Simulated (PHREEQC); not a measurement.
PHREEQC input (ion-association model, wateq4f.dat):

```
SOLUTION_SPECIES
  PO4-3 + 3H+ = H3PO4  # constants of phreeqc.dat
    -log_k 21.721
    -delta_h -10.1 kJ
SOLUTION 1
  temp 25
  units mol/kgw
  pH 7 charge
  P 0.0062
  Na 0.03
  C(4) 1 CO2(g) -3.4
END
```

Output:

```
Initial solution 1.

-----------------------------Solution composition------------------------------

	Elements           Molality       Moles

	C(4)              1.531e-02   1.531e-02  Equilibrium with CO2(g)
	Na                3.000e-02   3.000e-02
	P                 6.200e-03   6.200e-03

----------------------------Description of solution----------------------------

                                       pH  =   9.256      Charge balance
                                       pe  =   4.000
                        Activity of water  =   0.999
                 Ionic strength (mol/kgw)  =   3.701e-02
                       Mass of water (kg)  =   1.000e+00
                 Total alkalinity (eq/kg)  =   2.380e-02
                       Total CO2 (mol/kg)  =   1.531e-02
                       Temperature (°C)  =  25.00
                  Electrical balance (eq)  =  -2.095e-11
 Percent error, 100*(Cat-|An|)/(Cat+|An|)  =  -0.00
                               Iterations  =  11
                                  Total H  = 1.110317e+02
                                  Total O  = 5.557697e+01

----------------------------Distribution of species----------------------------

                                               Log       Log       Log    mole V
   Species          Molality    Activity  Molality  Activity     Gamma  cm³/mol

   OH-             2.170e-05   1.804e-05    -4.664    -4.744    -0.080     (0)
   H+              6.404e-10   5.546e-10    -9.194    -9.256    -0.063      0.00
   H2O             5.551e+01   9.991e-01     1.744    -0.000     0.000     18.07
C(4)          1.531e-02
   HCO3-           1.285e-02   1.086e-02    -1.891    -1.964    -0.073     (0)
   CO3-2           1.802e-03   9.185e-04    -2.744    -3.037    -0.293     (0)
   NaCO3-          4.964e-04   4.195e-04    -3.304    -3.377    -0.073     (0)
   NaHCO3          1.485e-04   1.498e-04    -3.828    -3.825     0.004     (0)
   CO2             1.344e-05   1.355e-05    -4.872    -4.868     0.004     (0)
H(0)          4.317e-30
   H2              2.159e-30   2.177e-30   -29.666   -29.662     0.004     (0)
Na            3.000e-02
   Na+             2.918e-02   2.453e-02    -1.535    -1.610    -0.076     (0)
   NaCO3-          4.964e-04   4.195e-04    -3.304    -3.377    -0.073     (0)
   NaHPO4-         1.705e-04   1.441e-04    -3.768    -3.841    -0.073     (0)
   NaHCO3          1.485e-04   1.498e-04    -3.828    -3.825     0.004     (0)
O(0)          1.741e-33
   O2              8.705e-34   8.780e-34   -33.060   -33.057     0.004     (0)
P             6.200e-03
   HPO4-2          5.986e-03   3.012e-03    -2.223    -2.521    -0.298     (0)
   NaHPO4-         1.705e-04   1.441e-04    -3.768    -3.841    -0.073     (0)
   H2PO4-          3.184e-05   2.691e-05    -4.497    -4.570    -0.073     (0)
   PO4-3           1.148e-05   2.449e-06    -4.940    -5.611    -0.671     (0)
   H3PO4           2.178e-12   2.197e-12   -11.662   -11.658     0.004     (0)

------------------------------Saturation indices-------------------------------

  Phase               SI** log IAP   log K(298 K,   1 atm)

  CO2(g)           -3.40     -4.87   -1.47  CO2
  H2(g)           -26.51    -29.66   -3.15  H2
  H2O(g)           -1.51     -0.00    1.51  H2O
  Nahcolite        -3.03     -3.57   -0.55  NaHCO3
  Natron           -4.95     -6.26   -1.31  Na2CO3:10H2O
  O2(g)           -30.16    -33.06   -2.89  O2
  Thermonatrite    -6.38     -6.26    0.12  Na2CO3:H2O
  Trona            -9.04     -9.83   -0.80  NaHCO3:Na2CO3:2H2O

**For a gas, SI = log10(fugacity). Fugacity = pressure * phi / 1 atm.
  For ideal gases, phi = 1.
```

No solid was allowed to form. H3PO4, which wateq4f.dat lacks, is added to it with the constant of phreeqc.dat. Rows of some solids may be left out of the saturation table. The pe isn't typed and stays at its default of 4, so the indices of metals, sulfur and redox gases mean little.
